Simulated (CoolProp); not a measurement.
The fluid at 427.84 K and 2.53 MPa is throttled through a valve to 1.36 MPa with no heat exchange. The same conditions are run with several fluids, on thermodynamics alone (safety and materials aside).

Values from CoolProp's reference Helmholtz-energy equation of state of each fluid (n-butane: Bücker 2006; 1-butene: Lemmon 2005; propane: Lemmon 2009; R22: Kamei 1995; ammonia: Gao 2020).

Q: Rank n-butane, 1-butene, propane, R22, ammonia by temperature change (K), highest first.

A: propane (-7.8), R22 (-9.7), ammonia (-10.3), 1-butene (-12.9), n-butane (-13.3)

| fluid | final density (kg/m³) |
|---|---|
| n-butane | 26.9 |
| 1-butene | 25.6 |
| propane | 18.6 |
| R22 | 36.1 |
| ammonia | 6.96 |
